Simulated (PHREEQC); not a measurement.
Part of a PHREEQC output (ion-association model, wateq4f.dat) (species under 1e-09 mol/kgw left out):

```
Initial solution 1.

-----------------------------Solution composition------------------------------

	Elements           Molality       Moles

	Ca                2.500e-03   2.500e-03
	K                 4.000e-02   4.000e-02
	Ni                4.300e-03   4.300e-03
	P                 2.820e-02   2.820e-02
	S(6)              4.300e-03   4.300e-03

----------------------------Description of solution----------------------------

                                       pH  =   7.040      Charge balance
                                       pe  =   4.000
                        Activity of water  =   0.999
                 Ionic strength (mol/kgw)  =   7.195e-02
                       Mass of water (kg)  =   1.000e+00
                 Total alkalinity (eq/kg)  =   1.680e-02
                       Temperature (°C)  =  25.00
                  Electrical balance (eq)  =   1.969e-16
 Percent error, 100*(Cat-|An|)/(Cat+|An|)  =   0.00
                               Iterations  =  11
                                  Total H  = 1.110520e+02
                                  Total O  = 5.563622e+01

----------------------------Distribution of species----------------------------

                                               Log       Log       Log    mole V
   Species          Molality    Activity  Molality  Activity     Gamma  cm³/mol

   OH-             1.393e-07   1.095e-07    -6.856    -6.961    -0.105     (0)
   H+              1.088e-07   9.130e-08    -6.963    -7.040    -0.076      0.00
   H2O             5.551e+01   9.987e-01     1.744    -0.001     0.000     18.07
Ca            2.500e-03
   CaHPO4          1.318e-03   1.340e-03    -2.880    -2.873     0.007     (0)
   Ca+2            9.165e-04   3.928e-04    -3.038    -3.406    -0.368     (0)
   CaH2PO4+        1.139e-04   9.199e-05    -3.944    -4.036    -0.093     (0)
   CaSO4           1.082e-04   1.100e-04    -3.966    -3.959     0.007     (0)
   CaPO4-          4.300e-05   3.474e-05    -4.367    -4.459    -0.093     (0)
K             4.000e-02
   K+              3.916e-02   3.086e-02    -1.407    -1.511    -0.103     (0)
   KHPO4-          4.637e-04   3.745e-04    -3.334    -3.427    -0.093     (0)
   KSO4-           3.767e-04   3.043e-04    -3.424    -3.517    -0.093     (0)
Ni            4.300e-03
   Ni+2            3.870e-03   1.586e-03    -2.412    -2.800    -0.387     (0)
   NiSO4           4.268e-04   4.340e-04    -3.370    -3.363     0.007     (0)
   NiOH+           2.993e-06   2.395e-06    -5.524    -5.621    -0.097     (0)
   Ni(SO4)2-2      7.982e-08   3.271e-08    -7.098    -7.485    -0.387     (0)
   Ni(OH)2         1.866e-08   1.898e-08    -7.729    -7.722     0.007     (0)
P             2.820e-02
   HPO4-2          1.493e-02   6.225e-03    -1.826    -2.206    -0.380     (0)
   H2PO4-          1.133e-02   9.154e-03    -1.946    -2.038    -0.093     (0)
   CaHPO4          1.318e-03   1.340e-03    -2.880    -2.873     0.007     (0)
   KHPO4-          4.637e-04   3.745e-04    -3.334    -3.427    -0.093     (0)
   CaH2PO4+        1.139e-04   9.199e-05    -3.944    -4.036    -0.093     (0)
   CaPO4-          4.300e-05   3.474e-05    -4.367    -4.459    -0.093     (0)
   PO4-3           2.200e-07   3.074e-08    -6.658    -7.512    -0.855     (0)
   H3PO4           1.210e-07   1.231e-07    -6.917    -6.910     0.007     (0)
S(6)          4.300e-03
   SO4-2           3.388e-03   1.403e-03    -2.470    -2.853    -0.383     (0)
   NiSO4           4.268e-04   4.340e-04    -3.370    -3.363     0.007     (0)
   KSO4-           3.767e-04   3.043e-04    -3.424    -3.517    -0.093     (0)
   CaSO4           1.082e-04   1.100e-04    -3.966    -3.959     0.007     (0)
   Ni(SO4)2-2      7.982e-08   3.271e-08    -7.098    -7.485    -0.387     (0)
   HSO4-           1.561e-08   1.246e-08    -7.807    -7.905    -0.098     (0)

------------------------------Saturation indices-------------------------------

  Phase               SI** log IAP   log K(298 K,   1 atm)

  Bunsenite        -1.17     11.28   12.45  NiO
  Gypsum           -1.68     -6.26   -4.58  CaSO4:2H2O
  H2(g)           -22.08    -25.23   -3.15  H2
  H2O(g)           -1.51     -0.00    1.51  H2O
  Hydroxyapatite    7.93      4.51   -3.42  Ca5(PO4)3OH
  Morenosite       -3.30     -5.66   -2.36  NiSO4:7H2O
  Ni(OH)2           0.48     11.28   10.80  Ni(OH)2
  Ni3(PO4)2         7.88    -23.42  -31.30  Ni3(PO4)2
  Ni4(OH)6SO4      -3.82     28.18   32.00  Ni4(OH)6SO4
  O2(g)           -39.03    -41.92   -2.89  O2
  Portlandite     -12.13     10.67   22.80  Ca(OH)2
  Retgersite       -3.62     -5.66   -2.04  NiSO4:6H2O

**For a gas, SI = log10(fugacity). Fugacity = pressure * phi / 1 atm.
  For ideal gases, phi = 1.
```

**Question.** What share of the Ni does its main species hold, and what mean charge does dissolved Ni carry?

**Answer.** Ni+2 holds 90 % of the Ni; over all its species the charge per Ni is 1.80.

Precipitation was switched off in this run. The solution is supersaturated, for example in Ni3(PO4)2, Hydroxyapatite, so a real one may precipitate; this is no full list. H3PO4, which wateq4f.dat lacks, is added to it with the constant of phreeqc.dat. The database has no phosphate complexes of Ni. Rows of some solids may be left out of the saturation table. The pe isn't typed and stays at its default of 4, so the indices of metals, sulfur and redox gases mean little.
